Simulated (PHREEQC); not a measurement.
A solution holds 0.011 mol/kgw HBr, 0.15 mol/kgw LiI and 1.7e-05 mol/kgw Ag2SO4, at 35 °C. Closed to the air; pH follows from the charge balance.

Computed with PHREEQC (ion-association model, wateq4f.dat).

Each row changes one thing in this solution. No solid was allowed to form.

```json
[
 {"case": "as made", "pH": "2.05", "AgI4-3 (mol/kgw)": "3.10e-5", "SO4-2 (mol/kgw)": "1.02e-5", "HSO4- (mol/kgw)": "4.63e-6", "AgI3-2 (mol/kgw)": "2.94e-6", "LiSO4- (mol/kgw)": "2.13e-6", "SI of Iodyrite (AgI)": "-1.43", "SI of Bromyrite (AgBr)": "-6.20"},
 {"case": "diluted 5-fold with water", "pH": "2.72", "AgI4-3 (mol/kgw)": "3.56e-6", "SO4-2 (mol/kgw)": "2.81e-6", "HSO4- (mol/kgw)": "3.99e-7", "AgI3-2 (mol/kgw)": "2.67e-6", "LiSO4- (mol/kgw)": "1.91e-7", "SI of Iodyrite (AgI)": "+0.03", "SI of Bromyrite (AgBr)": "-4.75"},
 {"case": "LiI from 0.15 to 0.165 mol/kgw", "pH": "2.06", "AgI4-3 (mol/kgw)": "3.13e-5", "SO4-2 (mol/kgw)": "1.02e-5", "HSO4- (mol/kgw)": "4.50e-6", "AgI3-2 (mol/kgw)": "2.64e-6", "LiSO4- (mol/kgw)": "2.27e-6", "SI of Iodyrite (AgI)": "-1.56", "SI of Bromyrite (AgBr)": "-6.38"},
 {"case": "HBr from 0.011 to 0.0055 mol/kgw", "pH": "2.35", "AgI4-3 (mol/kgw)": "3.09e-5", "SO4-2 (mol/kgw)": "1.18e-5", "HSO4- (mol/kgw)": "2.70e-6", "AgI3-2 (mol/kgw)": "2.96e-6", "LiSO4- (mol/kgw)": "2.48e-6", "SI of Iodyrite (AgI)": "-1.42", "SI of Bromyrite (AgBr)": "-6.50"},
 {"case": "Ag2SO4 from 1.7e-05 to 8.5e-06 mol/kgw", "pH": "2.05", "AgI4-3 (mol/kgw)": "1.55e-5", "SO4-2 (mol/kgw)": "5.12e-6", "HSO4- (mol/kgw)": "2.31e-6", "AgI3-2 (mol/kgw)": "1.47e-6", "LiSO4- (mol/kgw)": "1.06e-6", "SI of Iodyrite (AgI)": "-1.73", "SI of Bromyrite (AgBr)": "-6.50"}
]
```
